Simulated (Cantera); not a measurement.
What does this Cantera script print?

```python
import numpy as np
import cantera as ct

gas_names = """
    C CF CF2 CF3 CF4 CH CHF3 CH2 CH2F2 CH3 CH3F CH4 C2 C2F2 C2F4 C2H C2HF C2H2,acetylene C2H2,vinylidene
    C2H3,vinyl C2H4 C2H5 C2H6 C3 C3H3,propargyl C3H4,allene C3H4,propyne C3H4,cyclo- C3H5,allyl
    C3H6,propylene C3H6,cyclo- C3H7,n-propyl C3H7,i-propyl C3H8 C4 C4H2 C4H4,1,3-cyclo- C4H6,butadiene
    C4H6,2-butyne C4H6,cyclo- C4H8,1-butene C4H8,cis2-buten C4H8,tr2-butene C4H8,isobutene C4H8,cyclo-
    C4H9,n-butyl C4H9,i-butyl C4H9,s-butyl C4H9,t-butyl C4H10,isobutane C4H10,n-butane C5 C5H6,1,3cyclo-
    C5H8,cyclo- C5H10,1-pentene C5H10,cyclo- C5H11,pentyl C5H11,t-pentyl C5H12,n-pentane C5H12,i-pentane
    CH3C(CH3)2CH3 C6H2 C6H5,phenyl C6H6 C6H10,cyclo- C6H12,1-hexene C6H12,cyclo- C6H13,n-hexyl
    C7H7,benzyl C7H8 C7H14,1-heptene C7H15,n-heptyl C7H16,n-heptane C8H8,styrene C8H10,ethylbenz
    C8H16,1-octene C8H17,n-octyl C8H18,isooctane C8H18,n-octane C9H19,n-nonyl C10H8,naphthale
    C10H21,n-decyl C12H9,o-bipheny C12H10,bipheny F F2 H HF H2 H2F2 H3F3 H4F4 H5F5 H6F6 H7F7
""".split()
cond_names = """
    C(gr) C6H6(L) C7H8(L) C8H18(L),n-octa
""".split()


def load(file, names, dense=False):
    # The tables refer to 1 bar. Condensed volumes are neglected.
    table = {s.name: s for s in ct.Species.list_from_file(file)}
    out = []
    for n in names:
        d = dict(table[n].input_data)
        d["thermo"] = dict(d["thermo"], **{"reference-pressure": 1e5})
        if dense:
            d["equation-of-state"] = {"model": "constant-volume", "density": "1e6 g/cm^3"}
        out.append(ct.Species.from_dict(d))
    return out


gas = ct.Solution(thermo="ideal-gas", species=load("nasa_gas.yaml", gas_names))
cond = {s.name: ct.Solution(thermo="fixed-stoichiometry", species=[s], name=s.name)
        for s in load("nasa_condensed.yaml", cond_names, dense=True)}
atoms = {
    'C2F6': {'C': 2, 'F': 6},
    'H2': {'H': 2},
}
top_T = {'C(gr)': 4500}  # K; cautious upper limits of use, not melting points


def equilibrate(T, P, feed):
    n = {}
    for name, mol in feed.items():
        for a, k in atoms[name].items():
            n[a] = n.get(a, 0.0) + k * mol
    gas.TPX = T, P, n
    mass = sum(n.values()) * gas.mean_molecular_weight
    gas.equilibrate("TP")
    valid = [c for c in cond.values() if c.min_temp <= T <= top_T.get(c.name, c.max_temp)]
    mix = ct.Mixture([(gas, mass / gas.mean_molecular_weight)] + [(c, 0.0) for c in valid])
    mix.T, mix.P = T, P
    mix.equilibrate("TP", solver="vcs", rtol=1e-11, max_steps=5000)
    return mix


results = []
T = 1625  # K
P = 1333.22  # Pa
for m in [0.21, 0.33, 0.51, 0.81, 1.3, 2, 3.2, 5, 7.9, 13]:
    feed = {'C2F6': 1, 'H2': m}  # mol
    mix = equilibrate(T, P, feed)
    results.append((T, P, feed, dict(zip(mix.species_names, mix.species_moles))))

top = {s: max(r[3][s] / sum(r[3][g] for g in gas_names) for r in results) for s in gas_names}
cols = sorted((s for s in top if top[s] > 0.001), key=lambda s: -top[s])[:7]
seen = [c for c in cond_names if any(r[3].get(c, 0) > 1e-12 for r in results)]
print("log10 of partial pressures in bar; condensed amounts in mol")
print(f"{'n(H2)':>10s}" + "".join(f"{s[:9]:>10s}" for s in cols + seen))
for T, P, feed, n in results:
    ng = sum(n[g] for g in gas_names)
    print(f"{feed['H2']:10.4g}" + "".join(f"{np.log10(max(n[s] / ng * P / 1e5, 1e-99)):10.3f}" for s in cols)
          + "".join(f"{n.get(c, 0):10.4g}" for c in seen))
```

Result:

```
log10 of partial pressures in bar; condensed amounts in mol
     n(H2)        HF       CF4        H2       CF2     C(gr)
      0.21    -2.511    -1.991   -11.016    -4.618    0.6034
      0.33    -2.356    -2.051   -10.675    -4.648    0.6633
      0.51    -2.222    -2.136   -10.365    -4.690    0.7533
      0.81    -2.100    -2.271   -10.053    -4.758    0.9033
       1.3    -1.998    -2.485    -9.743    -4.865     1.148
         2    -1.926    -2.831    -9.426    -5.038     1.499
       3.2    -1.889   -14.801    -3.367   -11.023         2
         5    -2.000   -17.023    -2.478   -12.134         2
       7.9    -2.134   -18.070    -2.223   -12.657         2
        13    -2.301   -19.023    -2.080   -13.134     1.999
```

Cantera equilibrium calculation (NASA polynomials, part measured and part estimated; ideal gas, pure solids and liquids). The feed counts by its element totals alone. Gases not in the tables: C2F6 and larger saturated fluorocarbons.
